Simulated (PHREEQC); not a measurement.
PHREEQC input (ion-association model, wateq4f.dat):

```
SOLUTION 1
  temp 25
  units mol/kgw
  pH 7 charge
  Br 0.06
  Li 0.06
  Cl 0.067
  N(5) 0.045
  Fe(3) 0.015
END
```

Output (species under 1e-10 mol/kgw left out):

```
Initial solution 1.

-----------------------------Solution composition------------------------------

	Elements           Molality       Moles

	Br                6.000e-02   6.000e-02
	Cl                6.700e-02   6.700e-02
	Fe(3)             1.500e-02   1.500e-02
	Li                6.000e-02   6.000e-02
	N(5)              4.500e-02   4.500e-02

----------------------------Description of solution----------------------------

                                       pH  =   1.268      Charge balance
                                       pe  =   4.000
                        Activity of water  =   0.995
                 Ionic strength (mol/kgw)  =   1.987e-01
                       Mass of water (kg)  =   1.000e+00
                 Total alkalinity (eq/kg)  =  -9.700e-02
                       Temperature (°C)  =  25.00
                  Electrical balance (eq)  =   7.771e-13
 Percent error, 100*(Cat-|An|)/(Cat+|An|)  =   0.00
                               Iterations  =  11
                                  Total H  = 1.110806e+02
                                  Total O  = 5.564180e+01

----------------------------Distribution of species----------------------------

                                               Log       Log       Log    mole V
   Species          Molality    Activity  Molality  Activity     Gamma  cm³/mol

   H+              6.758e-02   5.392e-02    -1.170    -1.268    -0.098      0.00
   H2O             5.551e+01   9.948e-01     1.744    -0.002     0.000     18.07
Br            6.000e-02
   Br-             6.000e-02   4.480e-02    -1.222    -1.349    -0.127     (0)
Cl            6.700e-02
   Cl-             6.107e-02   4.350e-02    -1.214    -1.361    -0.147     (0)
   FeCl+2          5.128e-03   1.531e-03    -2.290    -2.815    -0.525     (0)
   FeCl2+          3.984e-04   2.975e-04    -3.400    -3.527    -0.127     (0)
   FeCl3           1.236e-06   1.294e-06    -5.908    -5.888     0.020     (0)
Fe(3)         1.500e-02
   Fe+3            8.895e-03   1.165e-03    -2.051    -2.934    -0.883     (0)
   FeCl+2          5.128e-03   1.531e-03    -2.290    -2.815    -0.525     (0)
   FeOH+2          4.649e-04   1.388e-04    -3.333    -3.858    -0.525     (0)
   FeCl2+          3.984e-04   2.975e-04    -3.400    -3.527    -0.127     (0)
   Fe2(OH)2+4      5.551e-05   5.185e-07    -4.256    -6.285    -2.030     (0)
   FeCl3           1.236e-06   1.294e-06    -5.908    -5.888     0.020     (0)
   Fe(OH)2+        1.136e-06   8.480e-07    -5.945    -6.072    -0.127     (0)
   Fe3(OH)4+5      1.363e-07   9.187e-11    -6.866   -10.037    -3.171     (0)
Li            6.000e-02
   Li+             6.000e-02   4.541e-02    -1.222    -1.343    -0.121     (0)
N(5)          4.500e-02
   NO3-            4.500e-02   3.128e-02    -1.347    -1.505    -0.158     (0)

------------------------------Saturation indices-------------------------------

  Phase               SI** log IAP   log K(298 K,   1 atm)

  Fe(OH)2.7Cl.3     3.12      0.08   -3.04  Fe(OH)2.7Cl0.3
  Fe(OH)3(a)       -4.03      0.86    4.89  Fe(OH)3
  Goethite          1.87      0.87   -1.00  FeOOH
  H2(g)           -10.54    -13.69   -3.15  H2
  H2O(g)           -1.51     -0.00    1.51  H2O
  Hematite          5.74      1.74   -4.01  Fe2O3
  Maghemite        -4.65      1.74    6.39  Fe2O3
  O2(g)           -62.12    -65.01   -2.89  O2

**For a gas, SI = log10(fugacity). Fugacity = pressure * phi / 1 atm.
  For ideal gases, phi = 1.
```

No solid was allowed to form. The solution is supersaturated, for example in Hematite (slow to form), Goethite (slow to form), so a real one may precipitate; this is no full list. Rows of some solids may be left out of the saturation table. The pe isn't typed and stays at its default of 4, so the indices of metals, sulfur and redox gases mean little.
